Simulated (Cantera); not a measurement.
Equilibrium for silicon carbide growth: (CH3)2SiCl2 + H2

A closed system holds: 1 mol (CH3)2SiCl2, a varied amount of H2, equilibrated at 0.00133 bar.

Method: chemical equilibrium by Gibbs-energy minimisation in Cantera with the NASA 1993 tables (ideal gas, pure condensed phases). Candidate condensed phases: C, C6H6, C7H8, C8H18, Si, SiC; 109 gas species. The feed counts by its element totals alone. The tables' values for SiCl3 are old estimates. Kinetics and transport are ignored.

Stable condensed phases:

```
T in °C \ n(H2) in mol
         1.5 3.4 7.5  17  37  82 180 410 900
   1925    A   A   A   A   B   B   B   C   C
   1825    A   A   A   A   A   A   B   B   C
   1725    A   A   A   A   A   A   A   A   B
   1625    A   A   A   A   A   A   A   A   A
   1525    A   A   A   A   A   A   A   A   A
   1425    A   A   A   A   A   A   A   A   A
   1325    A   A   A   A   A   A   A   A   A
   1225    A   A   A   A   A   A   A   A   A
   1125    A   A   A   A   A   A   A   A   A
   1025    A   A   A   A   A   A   A   A   A
    925    A   A   A   A   A   A   A   A   A
    825    A   A   A   A   A   A   A   A   A
    725    A   A   A   A   A   A   A   A   A
```

A: C + SiC; B: C; C: gas only.
